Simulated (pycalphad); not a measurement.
All values are pycalphad results on the COST 507 light-alloy database (1999) (1 atm), not direct measurements. No gas phase is included, though pure Ti would boil below 3700 K. These are 1990s assessments: newer ones move some temperatures and phases. Diffusion is slow at the low end, where real alloys seldom reach equilibrium.

How does the equilibrium phase assembly of Ti-24.95B (wt.%) change on cooling from 3700 K to 550 K?


```csv
T (K),phases above,phases below
3411.1,liquid,B2M + liquid
2474 ± 1,B2M + liquid,B2M + B4M3
```
Changes were sought between steps of 75 K, so a narrower field can be missed.

Database names, with the compositions (at.%) that they take in these runs: B2M: B 67 Ti 33; B4M3: B 57 Ti 43.
